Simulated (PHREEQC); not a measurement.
Predominance of As at 40 °C: total As 1e-05 mol/kgw, in an inert sodium salt; pH is set by adding NaOH or an inert acid, and the ionic strength runs from 0.0010 to 0.45 mol/kgw over the map. No CO2 enters from the air. The second axis is pe, inside the stability field of water, with full redox equilibrium. Solids allowed: Arsenolite, As_native. Others were left out.  Each point names the form that holds most of the As.

The numbers come from PHREEQC with the ion-association model, wateq4f.dat.

Q: At pe = 14, how does the predominant form change with pH (grid from 1 to 5, step 1)?

A: H3AsO4 (aq) at pH 1 to 2; H2AsO4- at pH 3 to 5.

Q: At pe = -10, how does the predominant form change with pH (grid from 11 to 13, step 1)?

A: As_native (solid) at pH 11; H2AsO3- at pH 12; AsO4-3 at pH 13.

Phases and species missing from the database can't appear, and slow reactions may keep a real system off this map. Constants without temperature data keep their 25 °C values here.
